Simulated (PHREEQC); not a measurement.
Predominance of Ag at 25 °C: total Ag 2e-05 mol/kgw, Cl 0.00066, in an inert sodium salt; pH is set by adding NaOH or an inert acid, and the ionic strength runs from 0.012 to 0.15 mol/kgw over the map. No CO2 enters from the air. The second axis is pe, inside the stability field of water, with full redox equilibrium. Only these solids could form: Cerargyrite, Ag2O, AgMetal.  Each point names the form that holds most of the Ag.

Model: ion-association model, wateq4f.dat, run in PHREEQC.

Task: Which form predominates at each of these points? (1) pH 13, pe -5 (Eh -0.30 V); (2) pH 13, pe 5 (Eh 0.30 V); (3) pH 1, pe 17 (Eh 1.01 V); (4) pH 3, pe 14 (Eh 0.83 V).

Result: (1) AgMetal (solid); (2) AgMetal (solid); (3) Cerargyrite (solid); (4) Cerargyrite (solid).

Phases and species missing from the database can't appear, and slow reactions may keep a real system off this map.  Bromine and chlorine redox is not in the database.
